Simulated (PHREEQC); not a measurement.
Part of a PHREEQC output (ion-association model, phreeqc.dat) (species under 1e-09 mol/kgw left out):

```
Initial solution 1.

-----------------------------Solution composition------------------------------

	Elements           Molality       Moles

	Cu(2)             2.310e-04   2.310e-04
	S(6)              1.302e-01   1.302e-01
	Si                2.000e-05   2.000e-05

----------------------------Description of solution----------------------------

                                       pH  =   0.913      Charge balance
                                       pe  =   4.000
    Specific Conductance (µS/cm,  25°C)  = 49028
                        Density (g/cm³)  =   1.00505
                               Volume (L)  =   1.00770
                        Activity of water  =   0.995
                 Ionic strength (mol/kgw)  =   1.748e-01
                       Mass of water (kg)  =   1.000e+00
                 Total alkalinity (eq/kg)  =  -2.600e-01
                       Temperature (°C)  =  25.00
                  Electrical balance (eq)  =  -1.284e-09
 Percent error, 100*(Cat-|An|)/(Cat+|An|)  =  -0.00
                               Iterations  =   8
                                  Total H  = 1.112725e+02
                                  Total O  = 5.602722e+01

----------------------------Distribution of species----------------------------

                                               Log       Log       Log    mole V
   Species          Molality    Activity  Molality  Activity     Gamma  cm³/mol

   H+              1.521e-01   1.221e-01    -0.818    -0.913    -0.095      0.00
   H2O             5.551e+01   9.952e-01     1.744    -0.002     0.000     18.07
Cu(2)         2.310e-04
   Cu+2            1.586e-04   5.402e-05    -3.800    -4.267    -0.468    -25.80
   CuSO4           7.243e-05   7.541e-05    -4.140    -4.123     0.017     13.09
S(6)          1.302e-01
   HSO4-           1.079e-01   8.117e-02    -0.967    -1.091    -0.124     40.63
   SO4-2           2.226e-02   6.837e-03    -1.652    -2.165    -0.513     15.97
   CuSO4           7.243e-05   7.541e-05    -4.140    -4.123     0.017     13.09
Si            2.000e-05
   H4SiO4          2.000e-05   2.082e-05    -4.699    -4.681     0.017     52.08

------------------------------Saturation indices-------------------------------

  Phase               SI** log IAP   log K(298 K,   1 atm)

  Chalcedony       -1.13     -4.68   -3.55  SiO2
  H2(g)            -9.88    -12.98   -3.10  H2
  H2O(g)           -1.50     -0.00    1.50  H2O
  O2(g)           -63.54    -66.43   -2.89  O2
  Quartz           -0.70     -4.68   -3.98  SiO2
  SiO2(a)          -1.97     -4.68   -2.71  SiO2

**For a gas, SI = log10(fugacity). Fugacity = pressure * phi / 1 atm.
  For ideal gases, phi = 1.
```

What share of the Cu does its main species hold, and what mean charge does dissolved Cu carry?

Cu+2 holds 69 % of the Cu; over all its species the charge per Cu is 1.37.

Precipitation was switched off in this run. Complexes and solids missing from the database can't appear. Rows of some solids may be left out of the saturation table. The pe isn't typed and stays at its default of 4, so the indices of metals, sulfur and redox gases mean little.
